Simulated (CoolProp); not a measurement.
The fluid at 293.15 K and 0.213 MPa flows at 23 m/s in a round tube of 2 mm bore and 45 µm roughness, fully developed (64/Re and Nu = 3.66 if laminar; Colebrook and Gnielinski if turbulent). The same conditions are run with several fluids, on thermodynamics alone (safety and materials aside).

Computed with CoolProp (reference Helmholtz-energy equation of state of each fluid (isopentane: Lemmon 2006; n-pentane: Thol 2019; o-xylene: Zhou 2012; R245fa: Akasaka 2015; water: Wagner 2002)).

### Question
Rank isopentane, n-pentane, o-xylene, R245fa, water by Reynolds number, highest first.

### Answer
n-pentane (152000), R245fa (148000), isopentane (141000), o-xylene (49900), water (45800)

```csv
fluid,Darcy friction factor,pressure drop (Pa/m),heat-transfer coefficient (W/(m² K)),mass flow (kg/h)
isopentane,0.0512,4200000,75000,161
n-pentane,0.0511,4240000,85200,163
o-xylene,0.0516,6010000,45200,229
R245fa,0.0512,9150000,78500,352
water,0.0517,6820000,163000,260
```

Transport values come from each fluid's own correlations; those of isopentane, n-pentane, R245fa are estimates that may be off by 10 % or more.
